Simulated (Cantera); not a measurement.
Cantera run, input and output.

```python
import numpy as np
import cantera as ct

gas = ct.Solution("gri30.yaml")
gas.TPX = 1550, 101325, {'C2H4': 1, 'O2': 5.08, 'N2': 19.1}
reactor = ct.IdealGasReactor(gas, energy="on", clone=False)
net = ct.ReactorNet([reactor])
net.rtol, net.atol = 1e-08, 1e-16
show = ['C2H4', 'O2', 'C2H6', 'CH2O', 'HCO', 'CO', 'H2']
times = np.geomspace(2e-06, 3, 14)

steps = ct.SolutionArray(gas, extra=["t"])
rows = []
print(f"{'t/s':>10s}{'T/K':>9s}{'P/Pa':>11s}" + "".join(f"{s:>11s}" for s in show))
for t in times:
    while net.time < t:
        t_next = net.step()
        steps.append(gas.state, t=t_next)
    rows.append([np.interp(t, steps.t, y) for y in (steps.T, steps.P, *steps(*show).X.T)])
    print(f"{t:10.3e}{rows[-1][0]:9.1f}{rows[-1][1]:11.4g}" + "".join(f"{x:11.3e}" for x in rows[-1][2:]))
rate = np.gradient(steps.T, steps.t)
print("integrator steps:", len(steps.t))
if steps.T.max() > steps.T[0] + 200:
    print(f"time of steepest temperature rise: {steps.t[rate.argmax()]:.4e} s")
gas.TPX = 1550, 101325, {'C2H4': 1, 'O2': 5.08, 'N2': 19.1}
gas.equilibrate("UV")
print(f"equilibrium (UV): T = {gas.T:.1f} K  " + "  ".join(f"{s} {gas[s].X[0]:.3e}" for s in show))
```

Result:

```
       t/s      T/K       P/Pa       C2H4         O2       C2H6       CH2O        HCO         CO         H2
 2.000e-06   1550.0  1.013e+05  3.971e-02  2.017e-01  2.062e-16  2.719e-09  4.183e-10  8.095e-09  1.816e-06
 5.972e-06   1550.0  1.013e+05  3.971e-02  2.017e-01  1.653e-13  4.882e-08  4.348e-09  1.681e-07  5.500e-06
 1.783e-05   1550.3  1.014e+05  3.953e-02  2.015e-01  3.812e-08  2.278e-05  1.681e-06  7.620e-05  5.702e-05
 5.325e-05   2492.2  1.704e+05  2.431e-25  8.427e-02  5.220e-32  7.112e-11  4.037e-08  3.215e-02  6.155e-03
 1.590e-04   2759.5  1.855e+05  1.383e-25  8.304e-02  2.345e-32  5.662e-11  1.526e-08  2.315e-02  3.826e-03
 4.747e-04   2789.4   1.87e+05  1.317e-25  8.035e-02  2.343e-32  5.535e-11  1.318e-08  2.129e-02  3.470e-03
 1.418e-03   2778.4  1.861e+05  1.230e-25  7.636e-02  2.236e-32  5.369e-11  1.251e-08  2.095e-02  3.430e-03
 4.233e-03   2772.9  1.856e+05  1.188e-25  7.440e-02  2.184e-32  5.289e-11  1.219e-08  2.078e-02  3.410e-03
 1.264e-02   2772.7  1.856e+05  1.186e-25  7.432e-02  2.182e-32  5.286e-11  1.218e-08  2.077e-02  3.410e-03
 3.774e-02   2772.7  1.856e+05  1.186e-25  7.432e-02  2.182e-32  5.286e-11  1.218e-08  2.077e-02  3.410e-03
 1.127e-01   2772.7  1.856e+05  1.186e-25  7.432e-02  2.182e-32  5.286e-11  1.218e-08  2.077e-02  3.410e-03
 3.365e-01   2772.7  1.856e+05  1.186e-25  7.432e-02  2.182e-32  5.286e-11  1.218e-08  2.077e-02  3.410e-03
 1.005e+00   2772.7  1.856e+05  1.186e-25  7.432e-02  2.182e-32  5.286e-11  1.218e-08  2.077e-02  3.410e-03
 3.000e+00   2772.7  1.856e+05  1.186e-25  7.432e-02  2.182e-32  5.286e-11  1.218e-08  2.077e-02  3.410e-03
integrator steps: 1626
time of steepest temperature rise: 3.0939e-05 s
equilibrium (UV): T = 2772.7 K  C2H4 1.437e-25  O2 7.432e-02  C2H6 4.525e-32  CH2O 5.286e-11  HCO 1.218e-08  CO 2.077e-02  H2 3.410e-03
```

Model: GRI-Mech 3.0 (53 species, 325 reactions), integrated in Cantera. GRI-Mech 3.0 was tuned for natural gas; its chemistry of ethylene as a main component is partial and can be far from experiment.
